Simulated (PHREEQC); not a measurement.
1.2 mol of Pyrite (FeS2) reacts with 1 kg of water at 25 °C by the database's rate law, with log area -0.1 (m² per mol), exponents 0.67, 0.5 (O2) and -0.11 (H+). Oxygen alone is held at its pressure in air (log pO2 = -0.68). CO2 from the air is kept out. Nothing may precipitate in this run.

All values are PHREEQC results (ion-association model, phreeqc.dat), not measurements.

| time (s) | pH | dissolved Fe (mol/kgw) | dissolved S (mol/kgw) |
|---|---|---|---|
| 8000 | 5.03 | 3.17e-6 | 6.35e-6 |
| 12700 | 4.85 | 4.82e-6 | 9.64e-6 |
| 20100 | 4.67 | 7.30e-6 | 1.46e-5 |
| 31800 | 4.50 | 1.11e-5 | 2.21e-5 |
| 50500 | 4.32 | 1.68e-5 | 3.36e-5 |
| 80000 | 4.15 | 2.55e-5 | 5.09e-5 |
| 127000 | ? | 3.87e-5 | 7.74e-5 |
| 201000 | 3.82 | 5.86e-5 | 0.000117 |
| 318000 | 3.67 | 8.89e-5 | 0.000178 |
| 505000 | ? | 0.000135 | 0.000271 |
| 800000 | 3.37 | 0.000206 | 0.000412 |
| 1270000 | 3.24 | 0.000315 | 0.000630 |
| 2010000 | 3.11 | 0.000480 | 0.000960 |
| 3180000 | 2.99 | 0.000733 | 0.00147 |
| 5050000 | ? | 0.00113 | 0.00225 |
| 8000000 | 2.75 | 0.00172 | 0.00345 |

Problem. Some entries are withheld; supply them.

Solution. 
- 127000, pH: 3.99
- 505000, pH: 3.51
- 5050000, pH: 2.87

Along this series the solution becomes supersaturated in solids that the run did not let form, among them Fe(OH)3(a).
